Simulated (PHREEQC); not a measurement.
Part of a PHREEQC output (ion-association model, wateq4f.dat) (species under 1e-09 mol/kgw left out):

```
Initial solution 1.

-----------------------------Solution composition------------------------------

	Elements           Molality       Moles

	K                 5.100e-01   5.100e-01
	P                 1.300e-01   1.300e-01
	Si                1.200e-06   1.200e-06

----------------------------Description of solution----------------------------

                                       pH  =  12.871      Charge balance
                                       pe  =   4.000
                        Activity of water  =   0.987
                 Ionic strength (mol/kgw)  =   8.888e-01
                       Mass of water (kg)  =   1.000e+00
                 Total alkalinity (eq/kg)  =   3.800e-01
                       Temperature (°C)  =  25.00
                  Electrical balance (eq)  =  -4.274e-15
 Percent error, 100*(Cat-|An|)/(Cat+|An|)  =  -0.00
                               Iterations  =  12
                                  Total H  = 1.111423e+02
                                  Total O  = 5.615115e+01

----------------------------Distribution of species----------------------------

                                               Log       Log       Log    mole V
   Species          Molality    Activity  Molality  Activity     Gamma  cm³/mol

   OH-             1.249e-01   7.344e-02    -0.903    -1.134    -0.231     (0)
   H2O             5.551e+01   9.870e-01     1.744    -0.006     0.000     18.07
K             5.100e-01
   K+              5.093e-01   3.087e-01    -0.293    -0.510    -0.217     (0)
   KHPO4-          6.814e-04   4.503e-04    -3.167    -3.347    -0.180     (0)
P             1.300e-01
   PO4-3           1.251e-01   2.506e-03    -0.903    -2.601    -1.698     (0)
   HPO4-2          4.252e-03   7.480e-04    -2.371    -3.126    -0.755     (0)
   KHPO4-          6.814e-04   4.503e-04    -3.167    -3.347    -0.180     (0)
   H2PO4-          2.453e-09   1.621e-09    -8.610    -8.790    -0.180     (0)
Si            1.200e-06
   H2SiO4-2        7.414e-07   1.414e-07    -6.130    -6.850    -0.720     (0)
   H3SiO4-         4.584e-07   2.796e-07    -6.339    -6.553    -0.215     (0)

------------------------------Saturation indices-------------------------------

  Phase               SI** log IAP   log K(298 K,   1 atm)

  Chalcedony       -6.03     -9.58   -3.55  SiO2
  Cristobalite     -5.99     -9.58   -3.59  SiO2
  H2(g)           -33.74    -36.89   -3.15  H2
  H2O(g)           -1.52     -0.01    1.51  H2O
  O2(g)           -15.71    -18.61   -2.89  O2
  Quartz           -5.60     -9.58   -3.98  SiO2
  Silicagel        -6.56     -9.58   -3.02  SiO2
  SiO2(a)          -6.87     -9.58   -2.71  SiO2

**For a gas, SI = log10(fugacity). Fugacity = pressure * phi / 1 atm.
  For ideal gases, phi = 1.
```

Question: What share of the P does its main species hold, and what mean charge does dissolved P carry?

Answer: PO4-3 holds 96 % of the P; over all its species the charge per P is -2.96.

Precipitation was switched off in this run. Ionic strength above about 0.7 mol/kgw puts this run outside the model's range. Complexes and solids missing from the database can't appear. H3PO4, which wateq4f.dat lacks, is added to it with the constant of phreeqc.dat. Rows of some solids may be left out of the saturation table. The pe isn't typed and stays at its default of 4, so the indices of metals, sulfur and redox gases mean little.
